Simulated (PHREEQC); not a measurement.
PHREEQC input (ion-association model, wateq4f.dat):

```
SOLUTION 1
  temp 46
  units mmol/kgw
  pH 7 charge
  C(4) 6.2
  Na 12.4
END
```

Output (species under 1e-12 mol/kgw left out):

```
Initial solution 1.

-----------------------------Solution composition------------------------------

	Elements           Molality       Moles

	C(4)              6.200e-03   6.200e-03
	Na                1.240e-02   1.240e-02

----------------------------Description of solution----------------------------

                                       pH  =  10.457      Charge balance
                                       pe  =   4.000
                        Activity of water  =   1.000
                 Ionic strength (mol/kgw)  =   1.476e-02
                       Mass of water (kg)  =   1.000e+00
                 Total alkalinity (eq/kg)  =   1.240e-02
                       Total CO2 (mol/kg)  =   6.200e-03
                       Temperature (°C)  =  46.00
                  Electrical balance (eq)  =  -4.432e-15
 Percent error, 100*(Cat-|An|)/(Cat+|An|)  =  -0.00
                               Iterations  =   9
                                  Total H  = 1.110152e+02
                                  Total O  = 5.552618e+01

----------------------------Distribution of species----------------------------

                                               Log       Log       Log    mole V
   Species          Molality    Activity  Molality  Activity     Gamma  cm³/mol

   OH-             1.362e-03   1.196e-03    -2.866    -2.922    -0.056     (0)
   H+              3.892e-11   3.490e-11   -10.410   -10.457    -0.047      0.00
   H2O             5.551e+01   9.997e-01     1.744    -0.000     0.000     18.20
C(4)          6.200e-03
   CO3-2           3.604e-03   2.214e-03    -2.443    -2.655    -0.212     (0)
   HCO3-           1.356e-03   1.200e-03    -2.868    -2.921    -0.053     (0)
   NaCO3-          1.233e-03   1.092e-03    -2.909    -2.962    -0.053     (0)
   NaHCO3          6.623e-06   6.646e-06    -5.179    -5.177     0.001     (0)
   CO2             8.113e-08   8.140e-08    -7.091    -7.089     0.001     (0)
Na            1.240e-02
   Na+             1.116e-02   9.847e-03    -1.952    -2.007    -0.054     (0)
   NaCO3-          1.233e-03   1.092e-03    -2.909    -2.962    -0.053     (0)
   NaHCO3          6.623e-06   6.646e-06    -5.179    -5.177     0.001     (0)

------------------------------Saturation indices-------------------------------

  Phase               SI** log IAP   log K(319 K,   1 atm)

  CO2(g)           -5.41     -7.09   -1.68  CO2
  H2(g)           -28.91    -32.15   -3.23  H2
  H2O(g)           -1.00     -0.00    1.00  H2O
  Nahcolite        -4.56     -4.93   -0.37  NaHCO3
  Natron           -6.12     -6.67   -0.55  Na2CO3:10H2O
  O2(g)           -18.74    -21.75   -3.01  O2
  Thermonatrite    -6.66     -6.67   -0.01  Na2CO3:H2O
  Trona            -9.93    -11.60   -1.66  NaHCO3:Na2CO3:2H2O

**For a gas, SI = log10(fugacity). Fugacity = pressure * phi / 1 atm.
  For ideal gases, phi = 1.
```

This is a speciation only: nothing precipitates in the calculation. At this temperature some constants are extrapolated from 25 °C, and those without enthalpy data are left unchanged. Rows of some solids may be left out of the saturation table. The pe isn't typed and stays at its default of 4, so the indices of metals, sulfur and redox gases mean little. Solids whose constants lack an enthalpy keep their 25 °C log K in the table.
